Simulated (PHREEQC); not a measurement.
Solution (65 °C): 0.0072 mol HF, 0.0091 mol KF, 9.5e-05 mol H2SiF6 and 0.0003 mol HCl per kg of water. Closed to the air; pH follows from the charge balance.

All values are PHREEQC results (ion-association model, phreeqc.dat), not measurements.

Give the saturation index SI = log(IAP/K) of Chalcedony (SiO2), Quartz (SiO2), before anything precipitates. Which could form?

Chalcedony -2.98; Quartz -2.66. All of them are undersaturated. (pH 3.55.)

Constants without temperature data keep their 25 °C values here. SiF6-2 is the database's only silicon fluoride.

A positive SI says that a solid can form, not how fast.
